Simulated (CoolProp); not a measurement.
A single-stage vapour-compression cycle with the fluid: evaporating at 246.15 K (dew point), condensing at 297.15 K (bubble point), superheat 10 K, subcooling 8 K, compressor efficiency 0.65, no pressure losses. The same conditions are run with several fluids, on thermodynamics alone (safety and materials aside).

Computed with CoolProp (reference Helmholtz-energy equation of state of each fluid (R21: Platzer 1990; R152A: Outcalt 1996; R1224YDZ: Akasaka 2023; R22: Kamei 1995; R1123: Akasaka 2020; R143a: Lemmon and Jacobsen 2000)). The equations of Platzer and Polt are older, rougher fits.

```json
[
 {"fluid": "R21", "cooling COP": "2.75", "pressure ratio": "8.87", "discharge temperature (K)": "388.5", "refrigerating effect (kJ/kg)": "220", "volumetric capacity (kJ/m³)": "213"},
 {"fluid": "R152A", "cooling COP": "2.70", "pressure ratio": "6.53", "discharge temperature (K)": "358.2", "refrigerating effect (kJ/kg)": "270", "volumetric capacity (kJ/m³)": "767"},
 {"fluid": "R1224YDZ", "cooling COP": "2.74", "pressure ratio": "9.91", "discharge temperature (K)": "331.4", "refrigerating effect (kJ/kg)": "148", "volumetric capacity (kJ/m³)": "150"},
 {"fluid": "R22", "cooling COP": "2.63", "pressure ratio": "5.47", "discharge temperature (K)": "367.4", "refrigerating effect (kJ/kg)": "181", "volumetric capacity (kJ/m³)": "1430"},
 {"fluid": "R1123", "cooling COP": "2.45", "pressure ratio": "4.62", "discharge temperature (K)": "340.2", "refrigerating effect (kJ/kg)": "144", "volumetric capacity (kJ/m³)": "2730"},
 {"fluid": "R143a", "cooling COP": "2.55", "pressure ratio": "5.08", "discharge temperature (K)": "334.5", "refrigerating effect (kJ/kg)": "158", "volumetric capacity (kJ/m³)": "1620"}
]
```
